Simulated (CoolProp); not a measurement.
A single-stage vapour-compression cycle with the fluid: evaporating at 229.15 K (dew point), condensing at 290.15 K (bubble point), superheat 2 K, subcooling 5 K, compressor efficiency 0.9, no pressure losses. The same conditions are run with several fluids, on thermodynamics alone (safety and materials aside).

Values from CoolProp's reference Helmholtz-energy equation of state of each fluid (R407C: Lemmon 2003; R152A: Outcalt 1996; fluoroethane (R161): Wu 2012; R1234ze(E): Thol 2016; ethane: Bücker 2006; dimethyl ether: Wu 2011). Blends and air are pseudo-pure fits.

### Question
Rank R407C, R152A, fluoroethane (R161), R1234ze(E), ethane, dimethyl ether by cooling COP, highest first.

### Answer
dimethyl ether (2.78), R152A (2.76), fluoroethane (R161) (2.73), R1234ze(E) (2.66), R407C (2.33), ethane (2.17)

| fluid | pressure ratio | discharge temperature (K) | refrigerating effect (kJ/kg) | volumetric capacity (kJ/m³) |
|---|---|---|---|---|
| R407C | 13.7 | 334.9 | 170 | 546 |
| R152A | 12.2 | 333.4 | 256 | 344 |
| fluoroethane (R161) | 9.89 | 338.5 | 318 | 610 |
| R1234ze(E) | 13.2 | 302.0 | 139 | 247 |
| ethane | 5.18 | 325.9 | 246 | 2990 |
| dimethyl ether | 11.5 | 331.6 | 362 | 358 |
